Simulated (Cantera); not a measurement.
Predominance diagram of Sr at 1650 K against the partial pressures of O2 and F2 (log10, bar). Cantera with NASA thermochemical tables; ideal gases at 1 bar, condensed phases pure. Candidates: Sr(l), SrF2(s), SrO(s). Only these pure phases compete in this equilibrium. Not in the tables: the peroxide, oxide halides.

**Question.** Which phase is stable at these pairs, and which metal-bearing vapour leads over it? (-9.1, -15); (-4.9, -11); (-9.1, -3); (-5.8, -19); (-13.2, -19); (-8.2, -15); (-10.7, -21)

**Answer.** 
```tsv
log p(O2)	log p(F2)	phase	chief vapour	log p (bar)
-9.1	-15	SrF2(s)	SrF2	-4.5
-4.9	-11	SrF2(s)	SrF2	-4.5
-9.1	-3	SrF2(s)	SrF2	-4.5
-5.8	-19	SrF2(s)	SrF2	-4.5
-13.2	-19	SrF2(s)	SrF2	-4.5
-8.2	-15	SrF2(s)	SrF2	-4.5
-10.7	-21	SrF2(s)	SrF2	-4.5
```
